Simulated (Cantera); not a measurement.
## Dilute partial oxidation

An isothermal, constant-pressure homogeneous reactor starts with CH2O : O2 : N2 : H2 = 0.002 : 0.0045 : 1 : 0.0036 (molar parts), at 900 K and 0.670 bar.

Model: GRI-Mech 3.0 (53 species, 325 reactions), integrated in Cantera. Below about 1000 K GRI-Mech 3.0 lacks low-temperature oxidation paths. Below about 950 K walls govern HO2 and H2O2 in real vessels.

```json
[
 {"t (s)": "3.00e-5", "x CH2O": "0.00198", "x O2": "0.00445", "x H": "4.48e-12", "x C2H": "<1e-12", "x NO2": "<1e-12", "x O": "<1e-12"},
 {"t (s)": "0.000103", "x CH2O": "0.00198", "x O2": "0.00445", "x H": "5.32e-12", "x C2H": "<1e-12", "x NO2": "<1e-12", "x O": "<1e-12"},
 {"t (s)": "0.000354", "x CH2O": "0.00198", "x O2": "0.00445", "x H": "5.59e-12", "x C2H": "<1e-12", "x NO2": "<1e-12", "x O": "<1e-12"},
 {"t (s)": "0.00122", "x CH2O": "0.00198", "x O2": "0.00445", "x H": "6.51e-12", "x C2H": "<1e-12", "x NO2": "<1e-12", "x O": "<1e-12"},
 {"t (s)": "0.00418", "x CH2O": "0.00198", "x O2": "0.00445", "x H": "9.79e-12", "x C2H": "<1e-12", "x NO2": "<1e-12", "x O": "<1e-12"},
 {"t (s)": "0.0144", "x CH2O": "0.00198", "x O2": "0.00445", "x H": "2.28e-11", "x C2H": "<1e-12", "x NO2": "<1e-12", "x O": "<1e-12"},
 {"t (s)": "0.0493", "x CH2O": "0.00198", "x O2": "0.00445", "x H": "1.07e-10", "x C2H": "<1e-12", "x NO2": "<1e-12", "x O": "<1e-12"},
 {"t (s)": "0.169", "x CH2O": "0.00195", "x O2": "0.00443", "x H": "2.02e-9", "x C2H": "<1e-12", "x NO2": "<1e-12", "x O": "1.81e-11"},
 {"t (s)": "0.582", "x CH2O": "0.000687", "x O2": "0.00381", "x H": "4.72e-8", "x C2H": "<1e-12", "x NO2": "<1e-12", "x O": "1.15e-9"},
 {"t (s)": "2.00", "x CH2O": "3.46e-12", "x O2": "0.00148", "x H": "1.35e-7", "x C2H": "<1e-12", "x NO2": "1.70e-10", "x O": "6.65e-8"}
]
```
x: mole fraction; the columns are a selection and need not sum to one.

Equilibrium at this temperature and pressure: CH2O <1e-12, O2 0.000694, H <1e-12, C2H <1e-12, NO2 3.28e-9, O <1e-12 (gas phase only).
